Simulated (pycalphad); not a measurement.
**Phase fractions of Si-86.4V (at.%)**

CALPHAD calculation (pycalphad, COST 507 light-alloy database (1999)), 1 atm. These are 1990s assessments: newer ones move some temperatures and phases. Amounts are mole fractions of atoms. Kinetics are ignored, which matters at the lower temperatures.

| T (K) | LIQUID | BCC_A2 | SIV3 |
|---|---|---|---|
| 2150 | 1.000 | - | - |
| 2050 | - | ___ | ___ |
| 1950 | - | 0.506 | 0.494 |
| 1850 | - | 0.451 | 0.549 |
| 1750 | - | 0.415 | 0.585 |
| 1650 | - | ___ | ___ |
| 1550 | - | 0.380 | 0.620 |
| 1450 | - | 0.374 | 0.626 |
| 1350 | - | 0.373 | 0.627 |
| 1250 | - | 0.376 | 0.624 |
| 1150 | - | 0.383 | 0.617 |
| 1050 | - | 0.393 | 0.607 |
| 950 | - | 0.405 | 0.595 |
| 850 | - | 0.419 | 0.581 |
| 750 | - | 0.432 | 0.568 |
| 650 | - | 0.443 | 0.557 |
| 550 | - | 0.451 | 0.549 |

Problem. Fill in the missing entries.

Solution. 
- 2050, BCC_A2: 0.597
- 2050, SIV3: 0.403
- 1650, BCC_A2: 0.393
- 1650, SIV3: 0.607

Database names, with the compositions (at.%) that they take in these runs: SIV3: V 75-80 Si 20-25. BCC_A2 is bcc.
